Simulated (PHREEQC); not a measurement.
PHREEQC input (ion-association model, phreeqc.dat):

```
SOLUTION 1
  temp 25
  pressure 500
  units mol/kgw
  pH 7 charge
  Cl 0.0045
  Fe(3) 0.0015
  S(6) 0.131
  Na 0.09
END
```

Output (species under 1e-12 mol/kgw left out):

```
Initial solution 1.

-----------------------------Solution composition------------------------------

	Elements           Molality       Moles

	Cl                4.500e-03   4.500e-03
	Fe(3)             1.500e-03   1.500e-03
	Na                9.000e-02   9.000e-02
	S(6)              1.310e-01   1.310e-01

----------------------------Description of solution----------------------------

                                       pH  =   1.124      Charge balance
                                       pe  =   4.000
    Specific Conductance (µS/cm,  25°C)  = 37232
                        Density (g/cm³)  =   1.02996
                               Volume (L)  =   0.98555
                        Activity of water  =   0.995
                 Ionic strength (mol/kgw)  =   2.271e-01
                       Mass of water (kg)  =   1.000e+00
                 Total alkalinity (eq/kg)  =  -1.750e-01
                       Temperature (°C)  =  25.00
                           Pressure (atm)  = 500.00
                  Electrical balance (eq)  =   4.163e-17
 Percent error, 100*(Cat-|An|)/(Cat+|An|)  =   0.00
                               Iterations  =  18
                                  Total H  = 1.111844e+02
                                  Total O  = 5.603022e+01

----------------------------Distribution of species----------------------------

                                               Log       Log       Log    mole V
   Species          Molality    Activity  Molality  Activity     Gamma  cm³/mol

   H+              9.434e-02   7.518e-02    -1.025    -1.124    -0.099      0.00
   H2O             5.551e+01   9.947e-01     1.744    -0.002     0.000     17.68
Cl            4.500e-03
   Cl-             4.499e-03   3.203e-03    -2.347    -2.495    -0.148     18.73
   FeCl+2          1.449e-06   4.249e-07    -5.839    -6.372    -0.533     (0)
   FeCl2+          1.210e-08   8.907e-09    -7.917    -8.050    -0.133     (0)
   FeCl3           3.967e-12   4.179e-12   -11.402   -11.379     0.023     (0)
Fe(3)         1.500e-03
   FeSO4+          7.929e-04   5.835e-04    -3.101    -3.234    -0.133     (0)
   FeHSO4+2        3.778e-04   1.175e-04    -3.423    -3.930    -0.507     (0)
   Fe(SO4)2-       3.034e-04   2.265e-04    -3.518    -3.645    -0.127     (0)
   Fe+3            2.314e-05   2.998e-06    -4.636    -5.523    -0.887     (0)
   FeCl+2          1.449e-06   4.249e-07    -5.839    -6.372    -0.533     (0)
   FeOH+2          1.253e-06   3.674e-07    -5.902    -6.435    -0.533     (0)
   FeCl2+          1.210e-08   8.907e-09    -7.917    -8.050    -0.133     (0)
   Fe(OH)2+        3.105e-09   2.308e-09    -8.508    -8.637    -0.129     (0)
   Fe2(OH)2+4      3.890e-10   3.632e-12    -9.410   -11.440    -2.030     (0)
   FeCl3           3.967e-12   4.179e-12   -11.402   -11.379     0.023     (0)
Na            9.000e-02
   Na+             8.439e-02   6.310e-02    -1.074    -1.200    -0.126      0.46
   NaSO4-          5.606e-03   4.168e-03    -2.251    -2.380    -0.129     15.05
S(6)          1.310e-01
   HSO4-           7.728e-02   5.771e-02    -1.112    -1.239    -0.127     39.71
   SO4-2           4.633e-02   1.330e-02    -1.334    -1.876    -0.542     14.14
   NaSO4-          5.606e-03   4.168e-03    -2.251    -2.380    -0.129     15.05
   FeSO4+          7.929e-04   5.835e-04    -3.101    -3.234    -0.133     (0)
   FeHSO4+2        3.778e-04   1.175e-04    -3.423    -3.930    -0.507     (0)
   Fe(SO4)2-       3.034e-04   2.265e-04    -3.518    -3.645    -0.127     (0)

------------------------------Saturation indices-------------------------------

  Phase               SI** log IAP   log K(298 K, 500 atm)

  Fe(OH)3(a)       -6.58     -2.16    4.42  Fe(OH)3
  Goethite         -1.03     -2.16   -1.13  FeOOH
  H2(g)           -10.30    -13.65   -3.35  H2
  H2O(g)           -1.35     -0.00    1.35  H2O
  Halite           -5.33     -3.69    1.64  NaCl
  Hematite         -0.10     -4.31   -4.21  Fe2O3
  O2(g)           -62.38    -65.54   -3.16  O2

**For a gas, SI = log10(fugacity). Fugacity = pressure * phi / 1 atm.
  For ideal gases, phi = 1.
```

No solid was allowed to form. Under pressure, the constants of complexes without a molar volume in the database are unreliable. Rows of some solids may be left out of the saturation table. The pe isn't typed and stays at its default of 4, so the indices of metals, sulfur and redox gases mean little. Solids without a molar volume get a wrong pressure term in the table.
